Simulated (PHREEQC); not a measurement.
Part of a PHREEQC output (ion-association model, wateq4f.dat) (species under 1e-09 mol/kgw left out):

```
Initial solution 1.

-----------------------------Solution composition------------------------------

	Elements           Molality       Moles

	Cd                3.400e-05   3.400e-05
	Cl                6.800e-05   6.800e-05
	Na                2.601e-01   2.601e-01
	S(-2)             2.600e-01   2.600e-01

----------------------------Description of solution----------------------------

                                       pH  =   9.667      Charge balance
                                       pe  =   4.000
                        Activity of water  =   0.991
                 Ionic strength (mol/kgw)  =   2.605e-01
                       Mass of water (kg)  =   1.000e+00
                 Total alkalinity (eq/kg)  =   2.601e-01
                       Temperature (°C)  =  25.00
                  Electrical balance (eq)  =   2.861e-15
 Percent error, 100*(Cat-|An|)/(Cat+|An|)  =   0.00
                               Iterations  =   8
                                  Total H  = 1.112724e+02
                                  Total O  = 5.550628e+01

----------------------------Distribution of species----------------------------

                                               Log       Log       Log    mole V
   Species          Molality    Activity  Molality  Activity     Gamma  cm³/mol

   OH-             6.728e-05   4.611e-05    -4.172    -4.336    -0.164     (0)
   H2O             5.551e+01   9.912e-01     1.744    -0.004     0.000     18.07
Cd            3.400e-05
   Cd(HS)4-2       3.350e-05   9.887e-06    -4.475    -5.005    -0.530     (0)
   Cd(HS)3-        4.875e-07   3.594e-07    -6.312    -6.444    -0.132     (0)
   Cd(HS)2         1.259e-08   1.337e-08    -7.900    -7.874     0.026     (0)
Cl            6.800e-05
   Cl-             6.800e-05   4.703e-05    -4.167    -4.328    -0.160     (0)
Na            2.601e-01
   Na+             2.601e-01   1.901e-01    -0.585    -0.721    -0.136     (0)
S(-2)         2.600e-01
   HS-             2.592e-01   1.776e-01    -0.586    -0.750    -0.164     (0)
   S-2             3.675e-04   9.972e-05    -3.435    -4.001    -0.566     (0)
   H2S             3.147e-04   3.342e-04    -3.502    -3.476     0.026     (0)
   Cd(HS)4-2       3.350e-05   9.887e-06    -4.475    -5.005    -0.530     (0)
   Cd(HS)3-        4.875e-07   3.594e-07    -6.312    -6.444    -0.132     (0)
   Cd(HS)2         1.259e-08   1.337e-08    -7.900    -7.874     0.026     (0)

------------------------------Saturation indices-------------------------------

  Phase               SI** log IAP   log K(298 K,   1 atm)

  Cd(gamma)       -44.49    -30.90   13.59  Cd
  Cd(OH)2         -17.23     -3.58   13.65  Cd(OH)2
  Cd(OH)2(a)      -17.31     -3.58   13.73  Cd(OH)2
  CdCl2           -30.88    -31.56   -0.68  CdCl2
  CdCl2:2.5H2O    -29.63    -31.57   -1.94  CdCl2:2.5H2O
  CdCl2:H2O       -29.85    -31.56   -1.71  CdCl2:H2O
  CdMetal         -44.39    -30.90   13.49  Cd
  CdOHCl          -21.09    -17.57    3.52  CdOHCl
  Greenockite       1.94    -13.99  -15.93  CdS
  H2(g)           -27.33    -30.48   -3.15  H2
  H2O(g)           -1.51     -0.00    1.51  H2O
  H2S(g)           -2.48     -3.48   -1.00  H2S
  Halite           -6.63     -5.05    1.58  NaCl
  Monteponite     -17.34     -3.57   13.77  CdO
  O2(g)           -28.53    -31.42   -2.89  O2
  Sulfur           19.02      4.00  -15.03  S

**For a gas, SI = log10(fugacity). Fugacity = pressure * phi / 1 atm.
  For ideal gases, phi = 1.
```

**Question.** What share of the Cd does its main species hold, and what mean charge does dissolved Cd carry?

**Answer.** Cd(HS)4-2 holds 99 % of the Cd; over all its species the charge per Cd is -1.98.

This is a speciation only: nothing precipitates in the calculation. Saturation is exceeded, for instance for Greenockite; the values hold only as long as no solid forms. The polysulfide entries of wateq4f.dat were taken out for this run. Rows of some solids may be left out of the saturation table. The pe isn't typed and stays at its default of 4, so the indices of metals, sulfur and redox gases mean little.
